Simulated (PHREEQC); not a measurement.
Solution (25 °C): 0.0084 mol/kgw NaCl, 0.025 mol/kgw NaHCO3 and 0.00081 mol/kgw H4SiO4. Closed to the air; pH follows from the charge balance.

Computed with PHREEQC (ion-association model, wateq4f.dat).

Task: Give the saturation index SI = log(IAP/K) of SiO2(a) (SiO2), Nahcolite (NaHCO3), Halite (NaCl), Natron (Na2CO3:10H2O), Quartz (SiO2), Chalcedony (SiO2), before anything precipitates. Which could form?

Result: SiO2(a) -0.39; Nahcolite -2.70; Halite -5.29; Natron -5.70; Quartz +0.88; Chalcedony +0.45. Supersaturated: Quartz, Chalcedony. (pH 8.12.)

A positive SI says that a solid can form, not how fast.
